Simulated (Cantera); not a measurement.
Charge: 1 mol Si, 3.9 mol N2O, 43 mol N2.

Equilibrium computed with Cantera from the NASA thermochemical tables; the gas is ideal and each condensed phase is pure. Candidate condensed phases: Si, SiO2, Si2N2O, Si3N4; 16 gas species. The tables hold silica as quartz up to 1696 K and as liquid above; real silica turns to tridymite and cristobalite and melts near 1996 K. The numbers say what is thermodynamically allowed, not how fast it happens.

Stable condensed phases, one row left out:

```
T in K \ P in Pa
            0.10    0.60     3.6      22     130     770    4600   28000  170000 1000000
   1950        A       A       A       B       B       B       B       B       B       B
   1925        A       A       A       B       B       B       B       B       B       B
   1900        A       A       A       B       B       B       B       B       B       B
   1875        A       A       A       B       B       B       B       B       B       B
   1850        A       A       B       B       B       B       B       B       B       B
   1825        A       A       B       B       B       B       B       B       B       B
   1800        A       A       B       B       B       B       B       B       B       B
   1775        A       A       B       B       B       B       B       B       B       B
   1750        A       B       B       B       B       B       B       B       B       B
   1725        A       B       B       B       B       B       B       B       B       B
   1700        A       B       B       B       B       B       B       B       B       B
   1650        B       B       B       B       B       B       B       B       B       B
   1625        B       B       B       B       B       B       B       B       B       B
```

A: gas only; B: SiO2.

**Question.** Give the row for 1675 K.

**Answer.** 0.10: SiO2; 0.60: SiO2; 3.6: SiO2; 22: SiO2; 130: SiO2; 770: SiO2; 4600: SiO2; 28000: SiO2; 170000: SiO2; 1000000: SiO2.
